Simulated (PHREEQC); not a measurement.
NaOH is added in steps, without added water, to 1 kg of water holding 0.0036 mol/kgw KOH, 0.00041 mol/kgw H4SiO4 and 2.7e-05 mol/kgw CO2, at 25 °C. Oxygen is held at 0.21 atm. The system is closed to CO2. Only these solids could form: Chalcedony, Nahcolite, Natron.

Base run: PHREEQC, ion-association model, wateq4f.dat. Each further column changes one thing. The table gives pH.

| NaOH added (mol) | base | KOH replaced by KBr at the same molality | diluted 10-fold with water | H4SiO4 replaced by Na2SiO3 at the same molality | no solid may form |
|---|---|---|---|---|---|
| 0 | 11.47 | 5.49 | 10.50 | 11.56 | 11.47 |
| 0.0005313 | 11.53 | 10.24 | 10.91 | 11.62 | 11.53 |
| 0.001328 | 11.62 | 10.92 | 11.20 | 11.69 | 11.62 |
| 0.001859 | 11.66 | 11.11 | 11.31 | 11.73 | 11.66 |
| 0.002656 | 11.72 | 11.30 | 11.45 | 11.78 | 11.72 |
| 0.003187 | 11.76 | 11.40 | 11.52 | 11.81 | 11.76 |
| 0.003984 | 11.81 | 11.51 | 11.60 | 11.86 | 11.81 |
| 0.004516 | 11.84 | 11.56 | 11.65 | 11.88 | 11.84 |
| 0.005313 | 11.88 | 11.64 | 11.71 | 11.92 | 11.88 |
| 0.005844 | 11.91 | 11.68 | 11.75 | 11.94 | 11.91 |
| 0.006641 | 11.94 | 11.74 | 11.80 | 11.98 | 11.94 |
| 0.007172 | 11.96 | 11.78 | 11.83 | 12.00 | 11.96 |
| 0.007969 | 11.99 | 11.82 | 11.88 | 12.02 | 11.99 |
| 0.0085 | 12.01 | 11.85 | 11.90 | 12.04 | 12.01 |
